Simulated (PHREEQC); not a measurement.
TMAH is added in steps, without added water, to 1 kg of water holding 0.75 mol/kgw HF, 0.001 mol/kgw KF, 7.8e-06 mol/kgw H4SiO4 and 0.00091 mol/kgw H3PO4, at 25 °C. O2 is buffered at 0.21 atm. No CO2 enters from the air. No solid was allowed to form.

Base run: PHREEQC, ion-association model, wateq4f.dat. Each further column changes one thing. The table gives pH.

| TMAH added (mol) | base | all activity coefficients set to 1 | Debye-Hückel limiting law | database phreeqc.dat | metal-ligand complexes left out |
|---|---|---|---|---|---|
| 0 | 1.70 | 1.70 | 1.71 | 1.39 | 1.70 |
| 0.12 | 2.45 | 2.58 | 2.41 | 1.96 | 2.45 |
| 0.24 | 2.83 | 3.01 | 2.77 | 2.44 | 2.83 |
| 0.36 | 3.16 | 3.37 | 3.07 | 2.90 | 3.16 |
| 0.44 | 3.39 | 3.61 | 3.28 | 3.21 | 3.39 |
| 0.56 | 3.80 | 4.03 | 3.66 | 3.70 | 3.80 |
| 0.68 | 4.43 | 4.67 | 4.25 | 4.36 | 4.43 |
| 0.8 | 12.46 | 12.68 | 12.23 | 12.45 | 12.46 |

The ionic strength passes 0.7 mol/kgw, the rough limit of the ion-association models, in part of: base; all activity coefficients set to 1; Debye-Hückel limiting law; database phreeqc.dat; metal-ligand complexes left out. (CH3)4N+ isn't in the database: it is added as a free cation with an ion size of 4 Å. wateq4f.dat counts part of the HF as a dimer, H2F2, which phreeqc.dat doesn't know; its constant is uncertain. H3PO4, which wateq4f.dat lacks, is added to it with the constant of phreeqc.dat. SiF6-2 is the database's only silicon fluoride. phreeqc.dat and wateq4f.dat share most of their constants, so their agreement is no independent check.
